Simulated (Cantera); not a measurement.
Source: NASA polynomial tables (part measured, part estimated), evaluated in Cantera. Values are per mole of reaction as written; species without (g) are pure solids or liquids, kept so even where they would boil at 1 bar.

**Question.** Between 700 and 825 K, where is each reaction favourable under standard conditions?
- 2 LiOH + O(g) = Li₂O + H₂O₂(g)

**Answer.** 
- 2 LiOH + O(g) = Li₂O + H₂O₂(g): ΔG° is -27 kJ at 700 K and -22 kJ at 825 K; it stays negative (K > 1). ΔH° is -74 kJ and ΔS° -63 J/K at 825 K.
